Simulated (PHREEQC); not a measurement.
Part of a PHREEQC output (ion-association model, wateq4f.dat) (species under 1e-09 mol/kgw left out):

```
Initial solution 1.

-----------------------------Solution composition------------------------------

	Elements           Molality       Moles

	As(5)             2.800e-04   2.800e-04
	Br                6.200e-02   6.200e-02
	K                 6.200e-02   6.200e-02

----------------------------Description of solution----------------------------

                                       pH  =   3.640      Charge balance
                                       pe  =   4.000
                        Activity of water  =   0.998
                 Ionic strength (mol/kgw)  =   6.227e-02
                       Mass of water (kg)  =   1.000e+00
                 Total alkalinity (eq/kg)  =  -2.800e-04
                       Temperature (°C)  =  20.00
                  Electrical balance (eq)  =   3.106e-17
 Percent error, 100*(Cat-|An|)/(Cat+|An|)  =   0.00
                               Iterations  =   7
                                  Total H  = 1.110133e+02
                                  Total O  = 5.550734e+01

----------------------------Distribution of species----------------------------

                                               Log       Log       Log    mole V
   Species          Molality    Activity  Molality  Activity     Gamma  cm³/mol

   H+              2.708e-04   2.290e-04    -3.567    -3.640    -0.073      0.00
   H2O             5.551e+01   9.979e-01     1.744    -0.001     0.000     18.05
As(5)         2.800e-04
   H2AsO4-         2.705e-04   2.190e-04    -3.568    -3.659    -0.092     (0)
   H3AsO4          9.399e-06   9.534e-06    -5.027    -5.021     0.006     (0)
   HAsO4-2         1.504e-07   6.472e-08    -6.823    -7.189    -0.366     (0)
Br            6.200e-02
   Br-             6.200e-02   5.022e-02    -1.208    -1.299    -0.092     (0)
K             6.200e-02
   K+              6.200e-02   4.957e-02    -1.208    -1.305    -0.097     (0)

------------------------------Saturation indices-------------------------------

  Phase               SI** log IAP   log K(293 K,   1 atm)

  As2O5(cr)       -18.36    -10.04    8.32  As2O5
  H2(g)           -15.28    -18.41   -3.13  H2
  H2O(g)           -1.64     -0.00    1.64  H2O
  O2(g)           -54.35    -57.21   -2.85  O2

**For a gas, SI = log10(fugacity). Fugacity = pressure * phi / 1 atm.
  For ideal gases, phi = 1.
```

Q: What share of the As does its main species hold, and what mean charge does dissolved As carry?

A: H2AsO4- holds 97 % of the As; over all its species the charge per As is -0.97.

No solid was allowed to form. Rows of some solids may be left out of the saturation table. The pe isn't typed and stays at its default of 4, so the indices of metals, sulfur and redox gases mean little.
